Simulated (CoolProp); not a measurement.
A single-stage vapour-compression cycle with CHF3 (R23): evaporating at 223.15 K (dew point), condensing at 244.15 K (bubble point), superheat 8 K, subcooling 0 K, compressor efficiency 0.65, no pressure losses. Each further row changes one setting.

Computed with CoolProp (reference Helmholtz-energy equation of state, Penoncello 2003).

| case | cooling COP | pressure ratio | discharge temperature (K) | refrigerating effect (kJ/kg) | volumetric capacity (kJ/m³) |
|---|---|---|---|---|---|
| as stated | 5.97 | 2.18 | 281.3 | 188 | 3630 |
| evaporating temperature 228.15 K | 8.18 | 1.78 | 273.4 | 189 | 4450 |
| condensing temperature 239.15 K | 8.06 | 1.83 | 269.8 | 195 | 3770 |
| subcooling 5 K | 6.19 | 2.18 | 281.3 | 195 | 3770 |
| superheat 18 K | 5.86 | 2.18 | 293.2 | 196 | 3570 |
| compressor efficiency 0.55 | 5.05 | 2.18 | 288.2 | 188 | 3630 |
